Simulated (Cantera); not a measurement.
A perfectly stirred reactor is fed with 0.814 % C₂H₄, 1.08 % O₂, 98.1 % N₂, at 101000 Pa; it is held at 923 K, and followed from long to short residence time.

Cantera simulation using GRI-Mech 3.0 (53 species, 325 reactions); the numbers are that mechanism's predictions, not measurements. GRI-Mech 3.0 was tuned for natural gas; its chemistry of ethylene as a main component is partial and can be far from experiment.

Q: Predict: x(C₂H₄) at τ = 1.80 s; x(O₂) at τ = 1.80 s; x(C₂H₆) at τ = 1.80 s; x(H) at τ = 1.80 s; x(C₂H₄) at τ = 15.0 ms; x(O₂) at τ = 15.0 ms.

A: 
| Quantity | Value |
|---|---|
| x(C₂H₄) at τ = 1.80 s | 0.00280 |
| x(O₂) at τ = 1.80 s | 0.00121 |
| x(C₂H₆) at τ = 1.80 s | 5.73e-5 |
| x(H) at τ = 1.80 s | 1.67e-7 |
| x(C₂H₄) at τ = 15.0 ms | 0.00814 |
| x(O₂) at τ = 15.0 ms | 0.0108 |
